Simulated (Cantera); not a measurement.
Mixture: C2H4 : O2 : N2 = 1 : 2.5 : 9.4 (molar parts), at 3.90 bar, adiabatic and at constant pressure. Ignition delay is the time to a rise of 400 K.

Cantera simulation using GRI-Mech 3.0 (53 species, 325 reactions); the numbers are that mechanism's predictions, not measurements. GRI-Mech 3.0 was tuned for natural gas; its chemistry of ethylene as a main component is partial and can be far from experiment.

```csv
quantity,before,after
delay at 1125 K,5.82 ms,6.00 ms
delay at 1175 K,1.37 ms,1.77 ms
delay at 1225 K,0.380 ms,0.511 ms
delay at 1275 K,0.121 ms,0.162 ms
delay at 1325 K,47.1 µs,57.5 µs
delay at 1375 K,24.7 µs,22.8 µs
delay at 1425 K,15.8 µs,11.1 µs
apparent activation energy between 1325 and 1425 K,170 kJ/mol,260 kJ/mol
```

**Question.** Which change was made?
(A) C2H4 1 to 0.41 parts
(B) O2 2.5 to 1.5 parts
(C) pressure from 3.90 bar to 2.00 bar
(D) pressure from 3.90 bar to 10.0 bar

**Answer.** D, pressure from 3.90 bar to 10.0 bar
